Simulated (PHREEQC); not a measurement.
Part of a PHREEQC output (ion-association model, phreeqc.dat) (species under 1e-09 mol/kgw left out):

```
Initial solution 1.

-----------------------------Solution composition------------------------------

	Elements           Molality       Moles

	Br                2.682e-04   2.682e-04
	Ca                5.920e-03   5.920e-03
	Cl                7.343e-03   7.343e-03
	K                 3.918e-05   3.918e-05
	Mg                1.940e-03   1.940e-03
	Na                3.506e-03   3.506e-03
	S(6)              6.024e-03   6.024e-03
	Si                2.166e-06   2.166e-06

----------------------------Description of solution----------------------------

                                       pH  =   3.520
                                       pe  =  11.500
    Specific Conductance (µS/cm,  50°C)  = 3050
                        Density (g/cm³)  =   0.98913
                               Volume (L)  =   1.01223
                        Activity of water  =   1.000
                 Ionic strength (mol/kgw)  =   2.599e-02
                       Mass of water (kg)  =   1.000e+00
                 Total alkalinity (eq/kg)  =  -4.840e-04
                       Temperature (°C)  =  50.00
                  Electrical balance (eq)  =   9.009e-05
 Percent error, 100*(Cat-|An|)/(Cat+|An|)  =   0.28
                               Iterations  =   4
                                  Total H  = 1.110129e+02
                                  Total O  = 5.553032e+01

----------------------------Distribution of species----------------------------

                                               Log       Log       Log    mole V
   Species          Molality    Activity  Molality  Activity     Gamma  cm³/mol

   H+              3.452e-04   3.020e-04    -3.462    -3.520    -0.058      0.00
   H2O             5.551e+01   9.996e-01     1.744    -0.000     0.000     18.23
Br            2.682e-04
   Br-             2.682e-04   2.260e-04    -3.572    -3.646    -0.074     25.25
Ca            5.920e-03
   Ca+2            4.755e-03   2.568e-03    -2.323    -2.590    -0.268    -17.74
   CaSO4           1.162e-03   1.169e-03    -2.935    -2.932     0.003      8.19
   CaHSO4+         4.157e-06   3.537e-06    -5.381    -5.451    -0.070     (0)
Cl            7.343e-03
   Cl-             7.343e-03   6.225e-03    -2.134    -2.206    -0.072     18.39
K             3.918e-05
   K+              3.832e-05   3.245e-05    -4.417    -4.489    -0.072      9.71
   KSO4-           8.562e-07   7.341e-07    -6.067    -6.134    -0.067     34.49
Mg            1.940e-03
   Mg+2            1.295e-03   7.099e-04    -2.888    -3.149    -0.261    -22.31
   MgSO4           6.450e-04   6.489e-04    -3.190    -3.188     0.003      6.53
Na            3.506e-03
   Na+             3.463e-03   2.957e-03    -2.461    -2.529    -0.069     -0.35
   NaSO4-          4.307e-05   3.693e-05    -4.366    -4.433    -0.067     13.55
S(6)          6.024e-03
   SO4-2           4.035e-03   2.153e-03    -2.394    -2.667    -0.273     16.68
   CaSO4           1.162e-03   1.169e-03    -2.935    -2.932     0.003      8.19
   MgSO4           6.450e-04   6.489e-04    -3.190    -3.188     0.003      6.53
   HSO4-           1.346e-04   1.146e-04    -3.871    -3.941    -0.070     41.41
   NaSO4-          4.307e-05   3.693e-05    -4.366    -4.433    -0.067     13.55
   CaHSO4+         4.157e-06   3.537e-06    -5.381    -5.451    -0.070     (0)
   KSO4-           8.562e-07   7.341e-07    -6.067    -6.134    -0.067     34.49
Si            2.166e-06
   H4SiO4          2.166e-06   2.179e-06    -5.664    -5.662     0.003     50.51

------------------------------Saturation indices-------------------------------

  Phase               SI** log IAP   log K(323 K,   1 atm)

  Chalcedony       -2.38     -5.66   -3.28  SiO2
  Chrysotile      -28.98      0.35   29.33  Mg3Si2O5(OH)4
  Gypsum           -0.64     -5.26   -4.62  CaSO4:2H2O
  H2(g)           -30.15    -33.29   -3.14  H2
  H2O(g)           -0.92     -0.00    0.92  H2O
  Halite           -6.32     -4.73    1.59  NaCl
  O2(g)           -15.33    -18.36   -3.03  O2
  Quartz           -2.02     -5.66   -3.64  SiO2
  Sepiolite       -24.36     -9.20   15.15  Mg2Si3O7.5OH:3H2O
  Sepiolite(d)    -27.86     -9.20   18.66  Mg2Si3O7.5OH:3H2O
  SiO2(a)          -3.14     -5.66   -2.52  SiO2
  Sylvite          -7.71     -6.69    1.02  KCl
  Talc            -29.74    -10.97   18.77  Mg3Si4O10(OH)2

**For a gas, SI = log10(fugacity). Fugacity = pressure * phi / 1 atm.
  For ideal gases, phi = 1.
```

Q: What share of the S does its main species hold, and what mean charge does dissolved S carry?

A: SO4-2 holds 67 % of the S; over all its species the charge per S is -1.37.

Precipitation was switched off in this run. At this temperature some constants are extrapolated from 25 °C, and those without enthalpy data are left unchanged. Rows of some solids may be left out of the saturation table. Solids whose constants lack an enthalpy keep their 25 °C log K in the table.
